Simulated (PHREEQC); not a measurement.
Make-up at 25 °C: 0.0142 mol/kgw KH2PO4, 0.04 mol/kgw Na2CO3 and 7.2e-06 mol/kgw NaCl. Closed to the air; pH follows from the charge balance.

All values are PHREEQC results (ion-association model, phreeqc.dat), not measurements.

No solid was allowed to form.

Task: Order these C species by the share of C that they hold, largest first: HCO3-, NaCO3-, NaHCO3, CO3-2.

Result: CO3-2 (43 %), HCO3- (36 %), NaCO3- (21 %), NaHCO3 (0.84 %)

Task: Order these P species by the share of P that they hold, largest first: KHPO4-, NaHPO4-, HPO4-2, PO4-3.

Result: HPO4-2 (92 %), NaHPO4- (4.5 %), PO4-3 (2.2 %), KHPO4- (0.88 %)

The pH is 10.08 and the ionic strength 0.116 mol/kgw.
